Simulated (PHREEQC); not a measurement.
PHREEQC input (ion-association model, wateq4f.dat):

```
SOLUTION 1
  temp 90
  units mol/kgw
  pH 7 charge
  K 0.00087
  Si 3.8e-08
END
```

Output (species under 1e-12 mol/kgw left out):

```
Initial solution 1.

-----------------------------Solution composition------------------------------

	Elements           Molality       Moles

	K                 8.700e-04   8.700e-04
	Si                3.800e-08   3.800e-08

----------------------------Description of solution----------------------------

                                       pH  =   9.353      Charge balance
                                       pe  =   4.000
                        Activity of water  =   1.000
                 Ionic strength (mol/kgw)  =   8.700e-04
                       Mass of water (kg)  =   1.000e+00
                 Total alkalinity (eq/kg)  =   8.700e-04
                       Temperature (°C)  =  90.00
                  Electrical balance (eq)  =  -4.033e-17
 Percent error, 100*(Cat-|An|)/(Cat+|An|)  =  -0.00
                               Iterations  =   6
                                  Total H  = 1.110133e+02
                                  Total O  = 5.550709e+01

----------------------------Distribution of species----------------------------

                                               Log       Log       Log    mole V
   Species          Molality    Activity  Molality  Activity     Gamma  cm³/mol

   OH-             8.700e-04   8.372e-04    -3.060    -3.077    -0.017     (0)
   H+              4.599e-10   4.434e-10    -9.337    -9.353    -0.016      0.00
   H2O             5.551e+01   1.000e+00     1.744    -0.000     0.000     18.66
K             8.700e-04
   K+              8.700e-04   8.373e-04    -3.060    -3.077    -0.017     (0)
Si            3.800e-08
   H3SiO4-         2.341e-08   2.254e-08    -7.631    -7.647    -0.017     (0)
   H4SiO4          1.451e-08   1.452e-08    -7.838    -7.838     0.000     (0)
   H2SiO4-2        7.211e-11   6.201e-11   -10.142   -10.208    -0.065     (0)

------------------------------Saturation indices-------------------------------

  Phase               SI** log IAP   log K(363 K,   1 atm)

  Chalcedony       -4.91     -7.84   -2.93  SiO2
  Cristobalite     -4.97     -7.84   -2.87  SiO2
  H2(g)           -26.71    -30.09   -3.38  H2
  H2O(g)           -0.13     -0.00    0.13  H2O
  O2(g)           -11.87    -14.98   -3.11  O2
  Quartz           -4.64     -7.84   -3.19  SiO2
  Silicagel        -5.40     -7.84   -2.44  SiO2
  SiO2(a)          -5.57     -7.84   -2.27  SiO2

**For a gas, SI = log10(fugacity). Fugacity = pressure * phi / 1 atm.
  For ideal gases, phi = 1.
```

Precipitation was switched off in this run. Complexes and solids missing from the database can't appear. Constants without temperature data keep their 25 °C values here. Rows of some solids may be left out of the saturation table. The pe isn't typed and stays at its default of 4, so the indices of metals, sulfur and redox gases mean little. Solids whose constants lack an enthalpy keep their 25 °C log K in the table.
